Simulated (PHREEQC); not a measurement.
A solution holds 0.0039 mol FeSO4, 0.00164 mol PbCl2 and 0.019 mol CuCl2 per kg of water, at 50 °C. Closed to the air; pH follows from the charge balance.

Equilibrium calculation in PHREEQC: ion-association model, phreeqc.dat.

Question: Give the saturation index SI = log(IAP/K) of Pb(OH)2 (Pb(OH)2), Melanterite (FeSO4:7H2O), Anglesite (PbSO4), before anything precipitates. Which could form?

Answer: Pb(OH)2 -2.14; Melanterite -3.94; Anglesite +1.06. Supersaturated: Anglesite. (pH 4.38.)

Constants without temperature data keep their 25 °C values here.
